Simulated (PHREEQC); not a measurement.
Make-up at 25 °C: 0.11 mol HCl, 0.0017 mol Li2SO4 and 0.0021 mol Fe2(SO4)3 per kg of water. Closed to the air; pH follows from the charge balance.

Equilibrium calculation in PHREEQC: ion-association model, wateq4f.dat.

Give the saturation index SI = log(IAP/K) of Fe(OH)3(a) (Fe(OH)3), Goethite (FeOOH), before anything precipitates. Which could form?

Fe(OH)3(a) -5.45; Goethite +0.44. Supersaturated: Goethite. (pH 1.07.)
